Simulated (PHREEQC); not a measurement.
PHREEQC input (Pitzer model, pitzer.dat):

```
SOLUTION 1
  temp 25
  units mol/kgw
  pH 7 charge
  Cl 0.73
  Na 0.73
  S(6) 0.14
  K 1.98
  Br 1.7
END
```

Output:

```
Initial solution 1.

-----------------------------Solution composition------------------------------

	Elements           Molality       Moles

	Br                1.700e+00   1.700e+00
	Cl                7.300e-01   7.300e-01
	K                 1.980e+00   1.980e+00
	Na                7.300e-01   7.300e-01
	S(6)              1.400e-01   1.400e-01

----------------------------Description of solution----------------------------

                                       pH  =   7.001      Charge balance
                                       pe  =   4.000
    Specific Conductance (µS/cm,  25°C)  = 176851
                        Density (g/cm³)  =   1.16895
                               Volume (L)  =   1.08590
                        Activity of water  =   0.915
                 Ionic strength (mol/kgw)  =   2.850e+00
                       Mass of water (kg)  =   1.000e+00
                 Total alkalinity (eq/kg)  =   2.224e-16
                       Temperature (°C)  =  25.00
                  Electrical balance (eq)  =   1.732e-14
 Percent error, 100*(Cat-|An|)/(Cat+|An|)  =   0.00
                               Iterations  =  11
                         Gamma iterations  =   5
                      Osmotic coefficient  =   0.93471
                         Density of water  =   0.99704
                                  Total H  = 1.110124e+02
                                  Total O  = 5.606622e+01

----------------------------Distribution of species----------------------------

                                                    MacInnes  MacInnes
                                MacInnes       Log       Log       Log    mole V
   Species          Molality    Activity  Molality  Activity     Gamma  cm³/mol

   OH-             1.586e-07   9.287e-08    -6.800    -7.032    -0.232      0.56
   H+              7.679e-08   9.972e-08    -7.115    -7.001     0.113      0.00
   H2O             5.551e+01   9.149e-01     1.744    -0.039     0.000     18.07
Br            1.700e+00
   Br-             1.700e+00   1.023e+00     0.230     0.010    -0.221     25.86
Cl            7.300e-01
   Cl-             7.300e-01   4.157e-01    -0.137    -0.381    -0.245     19.51
K             1.980e+00
   K+              1.980e+00   1.133e+00     0.297     0.054    -0.243     10.73
Na            7.300e-01
   Na+             7.300e-01   5.130e-01    -0.137    -0.290    -0.153      0.43
S(6)          1.400e-01
   SO4-2           1.400e-01   3.740e-03    -0.854    -2.427    -1.573     22.63
   HSO4-           8.180e-08   3.553e-08    -7.087    -7.449    -0.362     41.59

------------------------------Saturation indices-------------------------------

  Phase               SI** log IAP   log K(298 K,   1 atm)

  Arcanite         -0.44     -2.32   -1.88  K2SO4
  Glaserite        -1.18     -4.98   -3.80  NaK3(SO4)2
  H2O(g)           -1.54     -0.04    1.50  H2O
  Halite           -2.25     -0.67    1.58  NaCl
  Mirabilite       -2.15     -3.39   -1.24  Na2SO4:10H2O
  Misenite        -47.76    -58.56  -10.81  K8H6(SO4)7
  Sylvite          -1.23     -0.33    0.90  KCl
  Thenardite       -2.71     -3.01   -0.30  Na2SO4

**For a gas, SI = log10(fugacity). Fugacity = pressure * phi / 1 atm.
  For ideal gases, phi = 1.
```

No solid was allowed to form. Rows of some solids may be left out of the saturation table. The pe isn't typed and stays at its default of 4, so the indices of metals, sulfur and redox gases mean little.
